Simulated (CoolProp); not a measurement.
A simple Rankine cycle with R1234ze(Z): condensing at 311.15 K, boiler at 2.2 MPa, turbine inlet 399.5 K, turbine efficiency 0.65, pump efficiency 0.6, no recuperator. Each further row changes one setting.

Computed with CoolProp (reference Helmholtz-energy equation of state, Akasaka 2019).

```json
[
 {"case": "as stated", "thermal efficiency (%)": "10.3", "net work (kJ/kg)": "24.9", "heat in (kJ/kg)": "242", "turbine exit temperature (K)": "?", "volume ratio over the turbine": "10.2"},
 {"case": "turbine inlet 419.5 K", "thermal efficiency (%)": "10.6", "net work (kJ/kg)": "28.8", "heat in (kJ/kg)": "272", "turbine exit temperature (K)": "358.6", "volume ratio over the turbine": "9.24"},
 {"case": "condensing temperature 303.15 K", "thermal efficiency (%)": "11.2", "net work (kJ/kg)": "28.4", "heat in (kJ/kg)": "252", "turbine exit temperature (K)": "325.9", "volume ratio over the turbine": "?"},
 {"case": "boiler pressure 1.54 MPa", "thermal efficiency (%)": "?", "net work (kJ/kg)": "?", "heat in (kJ/kg)": "261", "turbine exit temperature (K)": "351.7", "volume ratio over the turbine": "6.15"},
 {"case": "turbine efficiency 0.55", "thermal efficiency (%)": "?", "net work (kJ/kg)": "20.7", "heat in (kJ/kg)": "242", "turbine exit temperature (K)": "335.9", "volume ratio over the turbine": "10.4"}
]
```

Problem. Complete the blanks.

Solution. 
- as stated, turbine exit temperature (K): 331.4
- condensing temperature 303.15 K, volume ratio over the turbine: 13.2
- boiler pressure 1.54 MPa, thermal efficiency (%): 9.3
- boiler pressure 1.54 MPa, net work (kJ/kg): 24.1
- turbine efficiency 0.55, thermal efficiency (%): 8.5
